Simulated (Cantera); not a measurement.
A freely propagating, adiabatic, planar premixed flame of 14.0 % CH4, 20.0 % O2, 66.0 % N2, equivalence ratio 1.4, unburnt at 325 K and 6.42 atm; mixture-averaged transport, grid criteria slope 0.08 and curve 0.16, no radiation.

Model: GRI-Mech 3.0 (53 species, 325 reactions), integrated in Cantera. Burning velocities carry a grid error of a few per cent, more on coarse grids.

Problem. Predict: laminar burning velocity; thermal thickness; peak x(CH2CO); peak x(H2O2); peak x(H).

Solution. 
- laminar burning velocity = 12.1 cm/s
- thermal thickness = 0.207 mm
- peak x(CH2CO) = 0.000526
- peak x(H2O2) = 6.65e-5
- peak x(H) = 0.000693
